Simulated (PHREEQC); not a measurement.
Part of a PHREEQC output (ion-association model, wateq4f.dat) (species under 1e-09 mol/kgw left out):

```
Initial solution 1.

-----------------------------Solution composition------------------------------

	Elements           Molality       Moles

	F                 8.072e-03   8.072e-03
	Na                7.200e-05   7.200e-05
	Si                1.100e-03   1.100e-03

----------------------------Description of solution----------------------------

                                       pH  =   2.654      Charge balance
                                       pe  =   4.000
                        Activity of water  =   1.000
                 Ionic strength (mol/kgw)  =   3.286e-03
                       Mass of water (kg)  =   1.000e+00
                 Total alkalinity (eq/kg)  =  -8.000e-03
                       Temperature (°C)  =  25.00
                  Electrical balance (eq)  =   1.402e-12
 Percent error, 100*(Cat-|An|)/(Cat+|An|)  =   0.00
                               Iterations  =  14
                                  Total H  = 1.110179e+02
                                  Total O  = 5.550717e+01

----------------------------Distribution of species----------------------------

                                               Log       Log       Log    mole V
   Species          Molality    Activity  Molality  Activity     Gamma  cm³/mol

   H+              2.352e-03   2.221e-03    -2.629    -2.654    -0.025      0.00
   H2O             5.551e+01   9.999e-01     1.744    -0.000     0.000     18.07
F             8.072e-03
   HF              2.170e-03   2.171e-03    -2.664    -2.663     0.000     (0)
   SiF6-2          8.619e-04   6.739e-04    -3.065    -3.171    -0.107     (0)
   F-              6.945e-04   6.520e-04    -3.158    -3.186    -0.027     (0)
   H2F2            1.228e-05   1.229e-05    -4.911    -4.911     0.000     (0)
   HF2-            5.786e-06   5.432e-06    -5.238    -5.265    -0.027     (0)
   NaF             2.536e-08   2.538e-08    -7.596    -7.596     0.000     (0)
Na            7.200e-05
   Na+             7.197e-05   6.765e-05    -4.143    -4.170    -0.027     (0)
   NaF             2.536e-08   2.538e-08    -7.596    -7.596     0.000     (0)
Si            1.100e-03
   SiF6-2          8.619e-04   6.739e-04    -3.065    -3.171    -0.107     (0)
   H4SiO4          2.381e-04   2.382e-04    -3.623    -3.623     0.000     (0)

------------------------------Saturation indices-------------------------------

  Phase               SI** log IAP   log K(298 K,   1 atm)

  Chalcedony       -0.07     -3.62   -3.55  SiO2
  Cristobalite     -0.04     -3.62   -3.59  SiO2
  H2(g)           -13.31    -16.46   -3.15  H2
  H2O(g)           -1.51     -0.00    1.51  H2O
  O2(g)           -56.57    -59.47   -2.89  O2
  Quartz            0.36     -3.62   -3.98  SiO2
  Silicagel        -0.60     -3.62   -3.02  SiO2
  SiO2(a)          -0.91     -3.62   -2.71  SiO2

**For a gas, SI = log10(fugacity). Fugacity = pressure * phi / 1 atm.
  For ideal gases, phi = 1.
```

Task: What share of the F does its main species hold, and what mean charge does dissolved F carry?

Result: SiF6-2 holds 64 % of the F; over all its species the charge per F is -0.30.

This is a speciation only: nothing precipitates in the calculation. Examples of supersaturated solids here: Quartz (slow to form). Others may be too. Species that the database lacks are ignored. SiF6-2 is the database's only silicon fluoride. Rows of some solids may be left out of the saturation table. The pe isn't typed and stays at its default of 4, so the indices of metals, sulfur and redox gases mean little.
